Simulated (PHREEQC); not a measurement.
PHREEQC input (ion-association model, wateq4f.dat):

```
SOLUTION 1
  temp 25
  units mol/kgw
  pH 7 charge
  N(5) 0.14
  Pb 0.07
  Cl 0.210135
  Zn 0.075
  Na 0.000135
END
```

Output (species under 1e-10 mol/kgw left out):

```
Initial solution 1.

-----------------------------Solution composition------------------------------

	Elements           Molality       Moles

	Cl                2.101e-01   2.101e-01
	N(5)              1.400e-01   1.400e-01
	Na                1.350e-04   1.350e-04
	Pb                7.000e-02   7.000e-02
	Zn                7.500e-02   7.500e-02

----------------------------Description of solution----------------------------

                                       pH  =   1.333      Charge balance
                                       pe  =   4.000
                        Activity of water  =   0.992
                 Ionic strength (mol/kgw)  =   3.761e-01
                       Mass of water (kg)  =   1.000e+00
                 Total alkalinity (eq/kg)  =  -6.000e-02
                       Temperature (°C)  =  25.00
                  Electrical balance (eq)  =  -5.651e-10
 Percent error, 100*(Cat-|An|)/(Cat+|An|)  =  -0.00
                               Iterations  =   9
                                  Total H  = 1.110724e+02
                                  Total O  = 5.592622e+01

----------------------------Distribution of species----------------------------

                                               Log       Log       Log    mole V
   Species          Molality    Activity  Molality  Activity     Gamma  cm³/mol

   H+              6.000e-02   4.645e-02    -1.222    -1.333    -0.111      0.00
   H2O             5.551e+01   9.916e-01     1.744    -0.004     0.000     18.07
Cl            2.101e-01
   Cl-             1.575e-01   1.046e-01    -0.803    -0.981    -0.178     (0)
   PbCl+           3.436e-02   2.511e-02    -1.464    -1.600    -0.136     (0)
   ZnCl+           7.601e-03   5.101e-03    -2.119    -2.292    -0.173     (0)
   PbCl2           3.816e-03   4.161e-03    -2.418    -2.381     0.038     (0)
   ZnCl2           5.123e-04   5.586e-04    -3.290    -3.253     0.038     (0)
   PbCl3-          4.732e-04   3.457e-04    -3.325    -3.461    -0.136     (0)
   ZnCl3-          9.768e-05   6.555e-05    -4.010    -4.183    -0.173     (0)
   PbCl4-2         6.075e-05   1.731e-05    -4.216    -4.762    -0.545     (0)
   ZnCl4-2         1.443e-05   3.436e-06    -4.841    -5.464    -0.623     (0)
   ZnOHCl          1.229e-09   1.340e-09    -8.911    -8.873     0.038     (0)
N(5)          1.400e-01
   NO3-            1.299e-01   8.290e-02    -0.886    -1.081    -0.195     (0)
   PbNO3+          1.012e-02   7.394e-03    -1.995    -2.131    -0.136     (0)
Na            1.350e-04
   Na+             1.350e-04   9.668e-05    -3.870    -4.015    -0.145     (0)
Pb            7.000e-02
   PbCl+           3.436e-02   2.511e-02    -1.464    -1.600    -0.136     (0)
   Pb+2            2.117e-02   6.030e-03    -1.674    -2.220    -0.545     (0)
   PbNO3+          1.012e-02   7.394e-03    -1.995    -2.131    -0.136     (0)
   PbCl2           3.816e-03   4.161e-03    -2.418    -2.381     0.038     (0)
   PbCl3-          4.732e-04   3.457e-04    -3.325    -3.461    -0.136     (0)
   PbCl4-2         6.075e-05   1.731e-05    -4.216    -4.762    -0.545     (0)
   Pb2OH+3         5.714e-09   3.388e-10    -8.243    -9.470    -1.227     (0)
   PbOH+           3.436e-09   2.510e-09    -8.464    -8.600    -0.136     (0)
Zn            7.500e-02
   Zn+2            6.678e-02   1.812e-02    -1.175    -1.742    -0.566     (0)
   ZnCl+           7.601e-03   5.101e-03    -2.119    -2.292    -0.173     (0)
   ZnCl2           5.123e-04   5.586e-04    -3.290    -3.253     0.038     (0)
   ZnCl3-          9.768e-05   6.555e-05    -4.010    -4.183    -0.173     (0)
   ZnCl4-2         1.443e-05   3.436e-06    -4.841    -5.464    -0.623     (0)
   ZnOHCl          1.229e-09   1.340e-09    -8.911    -8.873     0.038     (0)
   ZnOH+           5.806e-10   4.242e-10    -9.236    -9.372    -0.136     (0)

------------------------------Saturation indices-------------------------------

  Phase               SI** log IAP   log K(298 K,   1 atm)

  Cotunnite         0.59     -4.18   -4.77  PbCl2
  H2(g)           -10.67    -13.82   -3.15  H2
  H2O(g)           -1.51     -0.00    1.51  H2O
  Halite           -6.58     -5.00    1.58  NaCl
  Litharge        -12.28      0.44   12.72  PbO
  Massicot        -12.47      0.44   12.91  PbO
  Minium          -61.70     11.99   73.69  Pb3O4
  O2(g)           -61.86    -64.76   -2.89  O2
  Pb(OH)2          -7.71      0.44    8.15  Pb(OH)2
  Pb2O(OH)2       -25.32      0.88   26.20  PbO:Pb(OH)2
  Pb2O3           -49.49     11.55   61.04  Pb2O3
  PbMetal         -14.49    -10.22    4.27  Pb
  PbO:0.3H2O      -12.54      0.44   12.98  PbO:0.33H2O
  Plattnerite     -38.19     11.11   49.30  PbO2
  Zincite(c)      -10.22      0.92   11.14  ZnO
  Zn(NO3)2:6H2O    -7.37     -3.93    3.44  Zn(NO3)2:6H2O
  Zn(OH)2-a       -11.53      0.92   12.45  Zn(OH)2
  Zn(OH)2-b       -10.83      0.92   11.75  Zn(OH)2
  Zn(OH)2-c       -11.28      0.92   12.20  Zn(OH)2
  Zn(OH)2-e       -10.58      0.92   11.50  Zn(OH)2
  Zn(OH)2-g       -10.79      0.92   11.71  Zn(OH)2
  Zn2(OH)3Cl      -15.68     -0.48   15.20  Zn2(OH)3Cl
  Zn5(OH)8Cl2     -38.54     -0.04   38.50  Zn5(OH)8Cl2
  ZnCl2           -10.73     -3.70    7.03  ZnCl2
  ZnMetal         -35.50     -9.74   25.76  Zn
  ZnO(a)          -10.39      0.92   11.31  ZnO

**For a gas, SI = log10(fugacity). Fugacity = pressure * phi / 1 atm.
  For ideal gases, phi = 1.
```

Precipitation was switched off in this run. The solution is supersaturated, for example in Cotunnite, so a real one may precipitate; this is no full list. Rows of some solids may be left out of the saturation table. The pe isn't typed and stays at its default of 4, so the indices of metals, sulfur and redox gases mean little.
